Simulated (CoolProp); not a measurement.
A single-stage vapour-compression cycle with the fluid: evaporating at 205.15 K (dew point), condensing at 229.15 K (bubble point), superheat 8 K, subcooling 5 K, compressor efficiency 0.75, no pressure losses. The same conditions are run with several fluids, on thermodynamics alone (safety and materials aside).

Computed with CoolProp (reference Helmholtz-energy equation of state of each fluid (R1123: Akasaka 2020; ammonia: Gao 2020; ethane: Bücker 2006; C2F6 (R116): Lemmon 2006; R1234yf: Lemmon 2022; R143a: Lemmon and Jacobsen 2000)).

Problem. Rank R1123, ammonia, ethane, C2F6 (R116), R1234yf, R143a by cooling COP, highest first.

Solution. R1234yf (6.04), R143a (5.97), R1123 (5.91), C2F6 (R116) (5.86), ethane (5.79), ammonia (5.52)

```
fluid        pressure ratio  discharge temperature (K)  refrigerating effect (kJ/kg)  volumetric capacity (kJ/m³)
-----------  --------------  -------------------------  ----------------------------  ---------------------------
R1123                  3.24                      264.6                           211                          707
ammonia                4.57                      335.9                          1400                          170
ethane                 2.50                      265.2                           423                         2080
C2F6 (R116)            2.76                      243.2                          98.7                         1380
R1234yf                4.01                      254.2                           184                          152
R143a                  3.50                      261.3                           222                          362
```
